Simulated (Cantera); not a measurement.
A closed system holds: 1 mol FeS, 5.6 mol O2, 2.3 mol N2.

Equilibrium computed with Cantera from the NASA thermochemical tables; the gas is ideal and each condensed phase is pure. Candidate condensed phases: Fe, FeO, FeS, FeSO4, FeS2, Fe2O3, Fe2(SO4)3, Fe3O4, S; 19 gas species. Mutual solubility and eutectic melting of coexisting phases are not modelled. Equilibrium is a limit: real reactors are often held back by kinetics, nucleation or transport.

Task: What condenses at these points (T in K, P in Pa): (1198, 6700); (1573, 300000); (1348, 17000); (1273, 6700); (973, 2000000); (1723, 1000)?

Result: 
| T (K) | P in Pa | condensed phases | Fe condensed (%) |
|---|---|---|---|
| 1198 | 6700 | Fe2O3 | 100.0 |
| 1573 | 300000 | Fe2O3 | 100.0 |
| 1348 | 17000 | Fe2O3 | 100.0 |
| 1273 | 6700 | Fe2O3 | 100.0 |
| 973 | 2000000 | Fe2O3 + Fe2(SO4)3 | 100.0 |
| 1723 | 1000 | Fe3O4 | 100.0 |
